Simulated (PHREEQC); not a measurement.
0.037 g of hydrous ferric oxide (600 m²/g; 0.2 weak and 0.005 strong sites per Fe, Dzombak-Morel constants, diffuse double layer) in 1 kg of water with 0.005 mol/kgw of an inert sodium salt and 0.00021 mol/kgw CuSO4, at 25 °C; the pH is set by adding NaOH or the inert anion's acid. Oxygen alone is held at its pressure in air (log pO2 = -0.68). CO2 from the air is kept out. Nothing may precipitate in this run.

Equilibrium calculation in PHREEQC: ion-association model, wateq4f.dat.

```tsv
pH	S sorbed (%)	Cu sorbed (%)	surface charge σ (C/m²)	surface potential ψ (mV)
3	18.4	0.0	0.034	101
3.38	18.4	0.0	0.032	100
3.75	18.2	0.2	0.031	99
4.12	17.8	0.6	0.030	99
4.5	16.9	1.5	0.029	97
4.88	15.4	4.0	0.028	95
5.25	13.6	11.0	0.028	96
5.62	12.2	19.5	0.030	100
6	11.6	24.5	0.034	106
6.38	11.3	26.5	0.039	112
6.75	10.9	27.0	0.041	116
7.12	10.1	26.7	0.041	115
7.5	8.2	25.3	0.036	109
7.88	4.7	23.0	0.029	98
8.25	1.7	20.9	0.021	83
8.62	0.4	19.8	0.014	64
9	0.1	19.3	0.008	43
```

Along this series the solution becomes supersaturated in solids that the run did not let form, among them Tenorite, Brochantite, Antlerite. The database's constant for dissolved Cu(OH)2 is higher than later reviews accept. The oxide is taken as insoluble; below pH 4 it would dissolve.
